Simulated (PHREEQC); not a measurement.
Part of a PHREEQC output (ion-association model, phreeqc.dat) (species under 1e-09 mol/kgw left out):

```
Initial solution 1.

-----------------------------Solution composition------------------------------

	Elements           Molality       Moles

	K                 1.500e-03   1.500e-03
	P                 5.000e-04   5.000e-04

----------------------------Description of solution----------------------------

                                       pH  =  10.827      Charge balance
                                       pe  =   4.000
    Specific Conductance (µS/cm,  20°C)  = 221
                        Density (g/cm³)  =   0.99830
                               Volume (L)  =   1.00181
                        Activity of water  =   1.000
                 Ionic strength (mol/kgw)  =   2.031e-03
                       Mass of water (kg)  =   1.000e+00
                 Total alkalinity (eq/kg)  =   1.000e-03
                       Temperature (°C)  =  20.00
                  Electrical balance (eq)  =  -8.945e-19
 Percent error, 100*(Cat-|An|)/(Cat+|An|)  =  -0.00
                               Iterations  =   9
                                  Total H  = 1.110134e+02
                                  Total O  = 5.550870e+01

----------------------------Distribution of species----------------------------

                                               Log       Log       Log    mole V
   Species          Molality    Activity  Molality  Activity     Gamma  cm³/mol

   OH-             4.832e-04   4.597e-04    -3.316    -3.338    -0.022     -4.32
   H2O             5.551e+01   1.000e+00     1.744    -0.000     0.000     18.05
K             1.500e-03
   K+              1.499e-03   1.426e-03    -2.824    -2.846    -0.022      8.85
   KHPO4-          1.157e-06   1.102e-06    -5.937    -5.958    -0.021     38.50
P             5.000e-04
   HPO4-2          4.818e-04   3.962e-04    -3.317    -3.402    -0.085      6.90
   PO4-3           1.693e-05   1.084e-05    -4.771    -4.965    -0.194    -22.70
   KHPO4-          1.157e-06   1.102e-06    -5.937    -5.958    -0.021     38.50
   H2PO4-          1.027e-07   9.779e-08    -6.989    -7.010    -0.021     33.33

------------------------------Saturation indices-------------------------------

  Phase               SI** log IAP   log K(293 K,   1 atm)

  H2(g)           -29.69    -32.78   -3.09  H2
  H2O(g)           -1.63     -0.00    1.63  H2O
  O2(g)           -25.60    -28.46   -2.85  O2

**For a gas, SI = log10(fugacity). Fugacity = pressure * phi / 1 atm.
  For ideal gases, phi = 1.
```

### Question
What share of the P does its main species hold, and what mean charge does dissolved P carry?

### Answer
HPO4-2 holds 96 % of the P; over all its species the charge per P is -2.03.

No solid was allowed to form. Rows of some solids may be left out of the saturation table. The pe isn't typed and stays at its default of 4, so the indices of metals, sulfur and redox gases mean little.
